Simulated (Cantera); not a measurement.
A perfectly stirred reactor is fed with C2H4 : O2 : N2 = 1 : 5.77 : 21.7 (molar parts), at 1000000 Pa; it is adiabatic with a 300 K inlet, and is followed from long to short residence time, starting on the burning branch (τ in s: 0.41, 0.16, 0.06, 0.023, 0.0087, 0.0033, 0.0013, 0.00048, 0.00018, 7e-05, 2.7e-05, 1e-05).

Model: GRI-Mech 3.0 (53 species, 325 reactions), integrated in Cantera. GRI-Mech 3.0 was tuned for natural gas; its chemistry of ethylene as a main component is partial and can be far from experiment.

Problem. Predict: blow-out, bracketed by the residence times tried; x(C2H4) at τ = 0.410 s; x(O2) at τ = 0.410 s; x(CH3) at τ = 0.410 s; x(NO) at τ = 0.410 s; x(CH2O) at τ = 0.410 s; x(C2H4) at τ = 1.30 ms; x(O2) at τ = 1.30 ms; x(CH3) at τ = 1.30 ms; x(NO) at τ = 1.30 ms; x(CH2O) at τ = 1.30 ms.

Solution. 
- blow-out, bracketed by the residence times tried = burning at 0.480 ms, out at 0.180 ms
- x(C2H4) at τ = 0.410 s = 1.77e-6
- x(O2) at τ = 0.410 s = 0.0973
- x(CH3) at τ = 0.410 s = 1.82e-8
- x(NO) at τ = 0.410 s = 5.87e-6
- x(CH2O) at τ = 0.410 s = 9.66e-8
- x(C2H4) at τ = 1.30 ms = 9.99e-5
- x(O2) at τ = 1.30 ms = 0.0991
- x(CH3) at τ = 1.30 ms = 4.17e-6
- x(NO) at τ = 1.30 ms = 2.85e-6
- x(CH2O) at τ = 1.30 ms = 8.45e-6
